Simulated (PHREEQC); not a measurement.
PHREEQC input (ion-association model, wateq4f.dat):

```
SOLUTION 1
  temp 20
  units mol/kgw
  pH 7 charge
  Se(4) 0.09
  Na 0.18014
END
```

Output (species under 1e-08 mol/kgw left out):

```
Initial solution 1.

-----------------------------Solution composition------------------------------

	Elements           Molality       Moles

	Na                1.801e-01   1.801e-01
	Se(4)             9.000e-02   9.000e-02

----------------------------Description of solution----------------------------

                                       pH  =  10.621      Charge balance
                                       pe  =   4.000
                        Activity of water  =   0.995
                 Ionic strength (mol/kgw)  =   2.699e-01
                       Mass of water (kg)  =   1.000e+00
                 Total alkalinity (eq/kg)  =   1.400e-04
                       Temperature (°C)  =  20.00
                  Electrical balance (eq)  =  -1.810e-14
 Percent error, 100*(Cat-|An|)/(Cat+|An|)  =  -0.00
                               Iterations  =   9
                                  Total H  = 1.110131e+02
                                  Total O  = 5.577663e+01

----------------------------Distribution of species----------------------------

                                               Log       Log       Log    mole V
   Species          Molality    Activity  Molality  Activity     Gamma  cm³/mol

   OH-             4.128e-04   2.825e-04    -3.384    -3.549    -0.165     (0)
   H2O             5.551e+01   9.954e-01     1.744    -0.002     0.000     18.05
Na            1.801e-01
   Na+             1.801e-01   1.317e-01    -0.744    -0.880    -0.136     (0)
Se(4)         9.000e-02
   SeO3-2          8.973e-02   2.661e-02    -1.047    -1.575    -0.528     (0)
   HSeO3-          2.728e-04   2.013e-04    -3.564    -3.696    -0.132     (0)

------------------------------Saturation indices-------------------------------

  Phase               SI** log IAP   log K(293 K,   1 atm)

  H2(g)           -29.24    -32.37   -3.13  H2
  H2O(g)           -1.64     -0.00    1.64  H2O
  O2(g)           -26.43    -29.28   -2.85  O2
  SeO2            -14.44    -22.82   -8.38  SeO2

**For a gas, SI = log10(fugacity). Fugacity = pressure * phi / 1 atm.
  For ideal gases, phi = 1.
```

This is a speciation only: nothing precipitates in the calculation. Species that the database lacks are ignored. Rows of some solids may be left out of the saturation table. The pe isn't typed and stays at its default of 4, so the indices of metals, sulfur and redox gases mean little.
